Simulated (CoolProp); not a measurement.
A single-stage vapour-compression cycle with R1234yf: evaporating at 283.15 K (dew point), condensing at 310.15 K (bubble point), superheat 8 K, subcooling 2 K, compressor efficiency 0.9, no pressure losses. Each further row changes one setting.

The numbers come from the reference Helmholtz-energy equation of state, Lemmon 2022 in CoolProp.

```json
[
 {"case": "as stated", "cooling COP": "8.12", "pressure ratio": "2.16", "discharge temperature (K)": "317.1", "refrigerating effect (kJ/kg)": "130", "volumetric capacity (kJ/m³)": "3020"},
 {"case": "evaporating temperature 288.15 K", "cooling COP": "10.4", "pressure ratio": "1.85", "discharge temperature (K)": "317.2", "refrigerating effect (kJ/kg)": "133", "volumetric capacity (kJ/m³)": "3600"},
 {"case": "condensing temperature 305.15 K", "cooling COP": "10.3", "pressure ratio": "1.89", "discharge temperature (K)": "312.3", "refrigerating effect (kJ/kg)": "137", "volumetric capacity (kJ/m³)": "3180"},
 {"case": "subcooling 7 K", "cooling COP": "8.57", "pressure ratio": "2.16", "discharge temperature (K)": "317.1", "refrigerating effect (kJ/kg)": "137", "volumetric capacity (kJ/m³)": "3180"},
 {"case": "superheat 18 K", "cooling COP": "8.27", "pressure ratio": "2.16", "discharge temperature (K)": "326.7", "refrigerating effect (kJ/kg)": "140", "volumetric capacity (kJ/m³)": "3090"},
 {"case": "compressor efficiency 0.8", "cooling COP": "7.22", "pressure ratio": "2.16", "discharge temperature (K)": "318.9", "refrigerating effect (kJ/kg)": "130", "volumetric capacity (kJ/m³)": "3020"}
]
```
